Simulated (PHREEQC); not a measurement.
Dissolve 0.001 mol HNO3 and 0.0015 mol MgCl2 per kg of water at 25 °C. Closed to the air; pH follows from the charge balance.

The numbers come from PHREEQC with the ion-association model, wateq4f.dat.

| quantity | before | after |
|---|---|---|
| pH | 3.03 | 4.03 |
| SI of Brucite (Mg(OH)2) | -13.73 | -11.73 |

### Question
What was changed between the two runs?
A) MgCl2 from 0.0015 to 0.015 mol/kgw
B) MgCl2 from 0.0015 to 0.0075 mol/kgw
C) HNO3 from 0.001 to 0.0001 mol/kgw
D) temperature from 25 to 65 °C
E) MgCl2 from 0.0015 to 0.00015 mol/kgw

### Answer
C, HNO3 from 0.001 to 0.0001 mol/kgw

No solid was allowed to form.
